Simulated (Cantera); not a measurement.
**Reactions in the system Cr-H-N-O**

Standard-state values (1 bar) from the NASA 1993 polynomials, evaluated with Cantera. Values are per mole of reaction as written; species without (g) are pure solids or liquids, kept so even where they would boil at 1 bar.

3 Cr2N + 2 O3(g) → 6 Cr + 3 NO2(g)

```json
[
 {"T (K)": "1273", "ΔH° (kJ)": "164.3", "ΔS° (J/K)": "142.4", "ΔG° (kJ)": "-16.9", "log10 K": "0.69"},
 {"T (K)": "1298", "ΔH° (kJ)": "163.8", "ΔS° (J/K)": "141.9", "ΔG° (kJ)": "-20.5", "log10 K": "0.82"},
 {"T (K)": "1323", "ΔH° (kJ)": "163.2", "ΔS° (J/K)": "141.5", "ΔG° (kJ)": "-24.0", "log10 K": "0.95"},
 {"T (K)": "1348", "ΔH° (kJ)": "162.8", "ΔS° (J/K)": "141.2", "ΔG° (kJ)": "-27.5", "log10 K": "1.07"},
 {"T (K)": "1373", "ΔH° (kJ)": "162.3", "ΔS° (J/K)": "140.8", "ΔG° (kJ)": "-31.1", "log10 K": "1.18"},
 {"T (K)": "1398", "ΔH° (kJ)": "161.8", "ΔS° (J/K)": "140.5", "ΔG° (kJ)": "-34.6", "log10 K": "1.29"}
]
```

2 NH3(g) + 2 CrO3(g) → 3 H2O(g) + 2 CrN + 3 O(g)

```json
[
 {"T (K)": "1273", "ΔH° (kJ)": "499.2", "ΔS° (J/K)": "267.0", "ΔG° (kJ)": "159.3", "log10 K": "-6.54"},
 {"T (K)": "1298", "ΔH° (kJ)": "499.7", "ΔS° (J/K)": "267.4", "ΔG° (kJ)": "152.6", "log10 K": "-6.14"},
 {"T (K)": "1323", "ΔH° (kJ)": "500.3", "ΔS° (J/K)": "267.8", "ΔG° (kJ)": "145.9", "log10 K": "-5.76"},
 {"T (K)": "1348", "ΔH° (kJ)": "500.8", "ΔS° (J/K)": "268.3", "ΔG° (kJ)": "139.2", "log10 K": "-5.39"},
 {"T (K)": "1373", "ΔH° (kJ)": "501.4", "ΔS° (J/K)": "268.7", "ΔG° (kJ)": "132.5", "log10 K": "-5.04"},
 {"T (K)": "1398", "ΔH° (kJ)": "502.0", "ΔS° (J/K)": "269.1", "ΔG° (kJ)": "125.8", "log10 K": "-4.70"}
]
```
